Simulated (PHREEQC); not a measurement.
Part of a PHREEQC output (ion-association model, phreeqc.dat) (species under 1e-09 mol/kgw left out):

```
Initial solution 1.

-----------------------------Solution composition------------------------------

	Elements           Molality       Moles

	F                 2.690e-01   2.690e-01
	N(-3)             1.030e-01   1.030e-01
	S(6)              7.200e-01   7.200e-01
	Si                3.700e-02   3.700e-02

----------------------------Description of solution----------------------------

                                       pH  =   0.284      Charge balance
                                       pe  =   4.000
    Specific Conductance (µS/cm,  73°C)  = 421313
                        Density (g/cm³)  =   1.01850
                               Volume (L)  =   1.05913
                        Activity of water  =   0.972
                 Ionic strength (mol/kgw)  =   8.710e-01
                       Mass of water (kg)  =   1.000e+00
                 Total alkalinity (eq/kg)  =  -1.606e+00
                       Temperature (°C)  =  73.00
                  Electrical balance (eq)  =   4.360e-13
 Percent error, 100*(Cat-|An|)/(Cat+|An|)  =   0.00
                               Iterations  =  11
                                  Total H  = 1.128921e+02
                                  Total O  = 5.839106e+01

----------------------------Distribution of species----------------------------

                                               Log       Log       Log    mole V
   Species          Molality    Activity  Molality  Activity     Gamma  cm³/mol

   H+              7.131e-01   5.203e-01    -0.147    -0.284    -0.137      0.00
   H2O             5.551e+01   9.724e-01     1.744    -0.012     0.000     18.46
F             2.690e-01
   HF              5.418e-02   6.621e-02    -1.266    -1.179     0.087     13.79
   SiF6-2          3.579e-02   5.472e-03    -1.446    -2.262    -0.816     47.75
   F-              5.901e-05   3.321e-05    -4.229    -4.479    -0.250     -0.97
   HF2-            1.275e-05   9.576e-06    -4.894    -5.019    -0.124     23.78
N(-3)         1.030e-01
   NH4+            1.003e-01   5.102e-02    -0.999    -1.292    -0.294     18.74
   NH4SO4-         2.689e-03   2.019e-03    -2.570    -2.695    -0.124     43.71
S(6)          7.200e-01
   HSO4-           6.955e-01   5.223e-01    -0.158    -0.282    -0.124     42.56
   SO4-2           2.177e-02   3.072e-03    -1.662    -2.513    -0.850     20.86
   NH4SO4-         2.689e-03   2.019e-03    -2.570    -2.695    -0.124     43.71
Si            3.700e-02
   SiF6-2          3.579e-02   5.472e-03    -1.446    -2.262    -0.816     47.75
   H4SiO4          1.210e-03   1.479e-03    -2.917    -2.830     0.087     49.60

------------------------------Saturation indices-------------------------------

  Phase               SI** log IAP   log K(346 K,   1 atm)

  Chalcedony        0.27     -2.81   -3.07  SiO2
  H2(g)            -8.76    -11.90   -3.13  H2
  H2O(g)           -0.47     -0.01    0.46  H2O
  NH3(g)           -9.95     -8.99    0.96  NH3
  O2(g)           -52.17    -55.27   -3.09  O2
  Quartz            0.57     -2.81   -3.37  SiO2
  SiO2(a)          -0.43     -2.81   -2.37  SiO2

**For a gas, SI = log10(fugacity). Fugacity = pressure * phi / 1 atm.
  For ideal gases, phi = 1.
```

Q: What share of the Si does its main species hold, and what mean charge does dissolved Si carry?

A: SiF6-2 holds 97 % of the Si; over all its species the charge per Si is -1.93.

This is a speciation only: nothing precipitates in the calculation. Saturation is exceeded, for instance for Quartz (slow to form), Chalcedony (slow to form); the values hold only as long as no solid forms. Caution: at this ionic strength the ion-association model is outside its range; a Pitzer model would be the better tool where its parameters exist. Away from 25 °C the constants follow the database's enthalpies or fits; those with neither stay at their 25 °C values. SiF6-2 is the database's only silicon fluoride. Rows of some solids may be left out of the saturation table. The pe isn't typed and stays at its default of 4, so the indices of metals, sulfur and redox gases mean little. The printed conductance leaves out ions that have no diffusion coefficient in the database. Solids whose constants lack an enthalpy keep their 25 °C log K in the table.
